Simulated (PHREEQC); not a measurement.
Solution (18 °C): 0.079 mol/kgw CuSO4, 0.11 mol/kgw H2SO4 and 0.023 mol/kgw NaCl. Closed to the air; pH follows from the charge balance.

Model: ion-association model, wateq4f.dat, run in PHREEQC.

### Question
Give the saturation index SI = log(IAP/K) of Halite (NaCl), Mirabilite (Na2SO4:10H2O), Chalcanthite (CuSO4:5H2O), before anything precipitates. Which could form?

### Answer
Halite -5.19; Mirabilite -4.13; Chalcanthite -1.14. All of them are undersaturated. (pH 1.08.)
